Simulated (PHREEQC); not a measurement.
PHREEQC input (ion-association model, phreeqc.dat):

```
SOLUTION 1
  temp 40
  units mmol/kgw
  pH 7 charge
END
USE solution 1
INCREMENTAL_REACTIONS true
KINETICS 1
  Quartz
    -formula SiO2
    -m0 0.041
    -parms 68 1
  -steps 6.25e+06 6.25e+06 6.25e+06 6.25e+06 6.25e+06 6.25e+06 6.25e+06 6.25e+06 6.25e+06 6.25e+06 6.25e+06 6.25e+06 6.25e+06 6.25e+06 6.25e+06 6.25e+06
  -cvode true
EQUILIBRIUM_PHASES 1
  CO2(g) -3.4 10
  O2(g) -0.68 10
SELECTED_OUTPUT 1
  -reset false
  -pH true
  -pe true
  -ionic_strength true
  -water true
  -kinetic_reactants Quartz
  -totals C Si C(-4) C(4)
  -molalities H+ H4SiO4 CO3-2 OH- O2 HCO3- CO2 (CO2)2 H3SiO4- H2SiO4-2
  -saturation_indices Quartz
PRINT
  -reset false
END
```

Selected output (columns that matter, 15 of 16 rows; time (s) added in front):

```
time (s)	pH	mu	C	Si	m_H+	m_H4SiO4	m_OH-	m_HCO3-	si_Quartz	k_Quartz	dk_Quartz
6.25e+06	5.6599	2.1924e-06	1.1618e-05	2.0022e-06	2.1924e-06	2.002e-06	1.3403e-08	2.1786e-06	-1.9284	0.040998	-2.0022e-06
1.25e+07	5.6598	2.1925e-06	1.1618e-05	3.9807e-06	2.1925e-06	3.9803e-06	1.3402e-08	2.1785e-06	-1.63	0.040996	-1.9785e-06
1.875e+07	5.6598	2.1926e-06	1.1618e-05	5.9358e-06	2.1926e-06	5.9352e-06	1.3402e-08	2.1784e-06	-1.4565	0.040994	-1.9551e-06
2.5e+07	5.6598	2.1927e-06	1.1618e-05	7.8678e-06	2.1927e-06	7.867e-06	1.3401e-08	2.1783e-06	-1.3341	0.040992	-1.932e-06
3.125e+07	5.6598	2.1929e-06	1.1618e-05	9.777e-06	2.1928e-06	9.7759e-06	1.34e-08	2.1782e-06	-1.2397	0.04099	-1.9091e-06
3.75e+07	5.6598	2.1929e-06	1.1618e-05	1.1664e-05	2.1929e-06	1.1662e-05	1.34e-08	2.1781e-06	-1.1631	0.040988	-1.8866e-06
4.375e+07	5.6597	2.1931e-06	1.1618e-05	1.3528e-05	2.193e-06	1.3526e-05	1.3399e-08	2.178e-06	-1.0987	0.040986	-1.8643e-06
5.625e+07	5.6597	2.1933e-06	1.1617e-05	1.719e-05	2.1932e-06	1.7189e-05	1.3398e-08	2.1778e-06	-0.9947	0.040983	-1.8204e-06
6.25e+07	5.6597	2.1933e-06	1.1617e-05	1.8989e-05	2.1933e-06	1.8987e-05	1.3397e-08	2.1777e-06	-0.9514	0.040981	-1.7989e-06
6.875e+07	5.6597	2.1935e-06	1.1617e-05	2.0767e-05	2.1934e-06	2.0765e-05	1.3397e-08	2.1776e-06	-0.9126	0.040979	-1.7776e-06
7.5e+07	5.6596	2.1935e-06	1.1617e-05	2.2524e-05	2.1935e-06	2.2521e-05	1.3396e-08	2.1775e-06	-0.8773	0.040977	-1.7566e-06
8.125e+07	5.6596	2.1936e-06	1.1617e-05	2.4259e-05	2.1936e-06	2.4257e-05	1.3396e-08	2.1774e-06	-0.8451	0.040976	-1.7359e-06
8.75e+07	5.6596	2.1937e-06	1.1617e-05	2.5975e-05	2.1937e-06	2.5972e-05	1.3395e-08	2.1773e-06	-0.8154	0.040974	-1.7153e-06
9.375e+07	5.6596	2.1938e-06	1.1617e-05	2.767e-05	2.1938e-06	2.7667e-05	1.3394e-08	2.1772e-06	-0.7879	0.040972	-1.6951e-06
1e+08	5.6596	2.1939e-06	1.1617e-05	2.9345e-05	2.1939e-06	2.9342e-05	1.3394e-08	2.1772e-06	-0.7624	0.040971	-1.675e-06
```

Complexes and solids missing from the database can't appear. Constants without temperature data keep their 25 °C values here.
